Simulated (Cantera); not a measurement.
Predominance diagram of Cu at 700 K against the partial pressures of O2 and H2O (log10, bar). Standard-state values (1 bar) from the NASA 1993 polynomials, evaluated with Cantera. Candidates: Cu(s), CuO(s), Cu(OH)2(s), Cu2O(s). Only these pure phases compete in this equilibrium. 

Which phase is stable at these pairs, and which metal-bearing vapour leads over it? (-14.4, -14.8); (-3.6, -16.9); (-3.6, -19); (-14.4, -4.2); (-3.6, -4.2); (-10.8, -4.2); (-18, -16.9)


| log p(O2) | log p(H2O) | phase | chief vapour | log p (bar) |
|---|---|---|---|---|
| -14.4 | -14.8 | Cu2O(s) | Cu | -19.1 |
| -3.6 | -16.9 | CuO(s) | Cu | -23.4 |
| -3.6 | -19 | CuO(s) | Cu | -23.4 |
| -14.4 | -4.2 | Cu2O(s) | Cu | -19.1 |
| -3.6 | -4.2 | CuO(s) | Cu | -23.4 |
| -10.8 | -4.2 | Cu2O(s) | Cu | -20.0 |
| -18 | -16.9 | Cu(s) | Cu | -18.3 |
